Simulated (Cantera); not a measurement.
An adiabatic, constant-pressure homogeneous reactor starts with C2H4 : O2 : N2 = 1 : 2.31 : 8.68 (molar parts), equivalence ratio 1.3, at 1073 K and 500000 Pa.

Computed with Cantera and GRI-Mech 3.0 (53 species, 325 reactions). GRI-Mech 3.0 was tuned for natural gas; its chemistry of ethylene as a main component is partial and can be far from experiment.

Problem. Predict: time of steepest temperature rise; temperature at 0.100 s; equilibrium temperature; x(O2) at 0.100 s; x(H2) at 0.100 s; x(CO2) at 0.100 s; x(NO2) at 0.100 s.

Solution. 
| Quantity | Value |
|---|---|
| time of steepest temperature rise | 24.4 ms |
| temperature at 0.100 s | 2796 K |
| equilibrium temperature | 2796 K |
| x(O2) at 0.100 s | 0.00218 (gas-phase equilibrium 0.00218) |
| x(H2) at 0.100 s | 0.0256 (gas-phase equilibrium 0.0256) |
| x(CO2) at 0.100 s | 0.0639 (gas-phase equilibrium 0.0639) |
| x(NO2) at 0.100 s | 5.32e-7 (gas-phase equilibrium 5.32e-7) |
